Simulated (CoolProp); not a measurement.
The fluid at 356.76 K and 0.0134 MPa flows at 3 m/s in a round tube of 12.7 mm bore and 45 µm roughness, fully developed (64/Re and Nu = 3.66 if laminar; Colebrook and Gnielinski if turbulent). The same conditions are run with several fluids, on thermodynamics alone (safety and materials aside).

Model: reference Helmholtz-energy equation of state of each fluid (toluene: Lemmon 2006; R1234ze(E): Thol 2016; R125: Lemmon 2005; normal hydrogen: Leachman 2009; sulfur hexafluoride: Guder 2009), in CoolProp.

| fluid | Reynolds number | Darcy friction factor | pressure drop (Pa/m) | heat-transfer coefficient (W/(m² K)) | mass flow (kg/h) |
|---|---|---|---|---|---|
| toluene | 1930 | 0.0331 | 4.92 | 4.45 | 0.573 |
| R1234ze(E) | 1330 | 0.0481 | 8.80 | … | 0.706 |
| R125 | … | … | 9.14 | 5.34 | 0.743 |
| normal hydrogen | 34.4 | 1.86 | 6.00 | … | 0.0125 |
| sulfur hexafluoride | 1410 | 0.0453 | 10.6 | 4.99 | 0.903 |

**Question.** Fill in the missing entries.

**Answer.** 
- R1234ze(E), heat-transfer coefficient (W/(m² K)): 5.38
- R125, Reynolds number: 1350
- R125, Darcy friction factor: 0.0475
- normal hydrogen, heat-transfer coefficient (W/(m² K)): 61.3

Transport values come from each fluid's own correlations; those of R1234ze(E) are estimates that may be off by 10 % or more.
